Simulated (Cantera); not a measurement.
Cantera with NASA thermochemical tables; ideal gases at 1 bar, condensed phases pure. Values are per mole of reaction as written; species without (g) are pure solids or liquids, kept so even where they would boil at 1 bar.

a) 1.333 B + O2(g) ⇌ 0.6667 B2O3(g)
b) 1.2 Ti + O2(g) ⇌ 0.4 Ti3O5
c) 2 Si + O2(g) ⇌ 2 SiO(g)
d) 2 Ca + O2(g) ⇌ 2 CaO

### Question
Order these by ΔG° at 1773 K, most negative first.

### Answer
d (-890 kJ), b (-676 kJ), a (-511 kJ), c (-492 kJ)
